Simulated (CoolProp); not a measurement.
A single-stage vapour-compression cycle with the fluid: evaporating at 304.15 K (dew point), condensing at 372.15 K (bubble point), superheat 8 K, subcooling 2 K, compressor efficiency 0.7, no pressure losses. The same conditions are run with several fluids, on thermodynamics alone (safety and materials aside).

Values from CoolProp's reference Helmholtz-energy equation of state of each fluid (cyclopropane: Polt 1992; R21: Platzer 1990; acetone: Lemmon 2006; R365MFC: Lemmon 2016; isopentane: Lemmon 2006; R113: Marx 1992). The equations of Platzer and Polt are older, rougher fits.

Problem. Rank cyclopropane, R21, acetone, R365MFC, isopentane, R113 by cooling COP, highest first.

Solution. acetone (2.57), R21 (2.42), R113 (2.28), isopentane (2.11), R365MFC (2.08), cyclopropane (2.01)

| fluid | pressure ratio | discharge temperature (K) | refrigerating effect (kJ/kg) | volumetric capacity (kJ/m³) |
|---|---|---|---|---|
| cyclopropane | 4.23 | 405.7 | 229 | 3630 |
| R21 | 5.85 | 425.3 | 158 | 1480 |
| acetone | 9.17 | 420.7 | 390 | 355 |
| R365MFC | 7.96 | 372.1 | 104 | 441 |
| isopentane | 6.26 | 372.1 | 189 | 622 |
| R113 | 7.55 | 377.0 | 91.5 | 382 |

The compression ends wet for: R365MFC; isopentane.
